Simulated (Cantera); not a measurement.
Cantera run:

```python
import numpy as np
import cantera as ct

gas_names = """
    NO
""".split()
cond_names = """
    VO(s) VO(L) VN(s) V(cr) V(L)
""".split()


# ... load() reads the species with a 1 bar reference pressure and builds the phases ...
species = {s.name: s for s in load("nasa_gas.yaml", gas_names) + load("nasa_condensed.yaml", cond_names)}
# Each term lists the table entries of one substance; the one whose range holds T is used.
reactions = {
    'VO + VN = 2 V + NO(g)':
        [(-1, ['VO(s)', 'VO(L)']), (-1, ['VN(s)']), (2, ['V(cr)', 'V(L)']), (1, ['NO'])],
}


def pick(names, T):
    return next(species[n] for n in names if species[n].thermo.min_temp <= T <= species[n].thermo.max_temp)


results = []
for label, terms in reactions.items():
    print(label)
    print("     T/K   dH/kJ  dS/(J/K)   dG/kJ   log10 K")
    for T in [1448, 1498, 1548, 1598, 1648, 1698]:
        used = [(nu, pick(names, T)) for nu, names in terms]
        dH = sum(nu * s.thermo.h(T) for nu, s in used) / 1e6
        dS = sum(nu * s.thermo.s(T) for nu, s in used) / 1e3
        dG = dH - T * dS / 1e3
        logK = -dG * 1e6 / (ct.gas_constant * T * np.log(10))
        results.append((label, T, dH, dS, dG, logK, [s.name for _, s in used]))
        print(f"{T:8g} {dH:8.1f} {dS:8.1f} {dG:8.1f} {logK:8.2f}")
```

Result:

```
VO + VN = 2 V + NO(g)
     T/K   dH/kJ  dS/(J/K)   dG/kJ   log10 K
    1448    720.1    167.9    477.0   -17.21
    1498    718.9    167.1    468.6   -16.34
    1548    717.8    166.4    460.2   -15.53
    1598    716.7    165.7    451.9   -14.77
    1648    715.6    165.0    443.7   -14.06
    1698    714.5    164.4    435.4   -13.39
```

Cantera with NASA thermochemical tables; ideal gases at 1 bar, condensed phases pure. VN, VO: taken at fixed stoichiometry. Condensed species are held in their standard states even where they would react or evaporate.
